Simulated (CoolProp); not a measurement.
A simple Rankine cycle with R1234ze(Z): condensing at 326.15 K, boiler at 1.91 MPa, turbine inlet 405 K, turbine efficiency 0.75, pump efficiency 0.6, no recuperator. Each further row changes one setting.

Values from CoolProp's reference Helmholtz-energy equation of state, Akasaka 2019.

```tsv
case	thermal efficiency (%)	net work (kJ/kg)	heat in (kJ/kg)	turbine exit temperature (K)	volume ratio over the turbine
as stated	9.6	22.9	239	354.7	5.05
turbine inlet 425 K	9.7	25.6	265	378.0	4.82
condensing temperature 318.15 K	10.7	26.8	250	348.8	6.37
boiler pressure 1.34 MPa	7.8	19.6	252	370.5	3.28
turbine efficiency 0.65	8.2	19.6	239	358.1	5.11
```
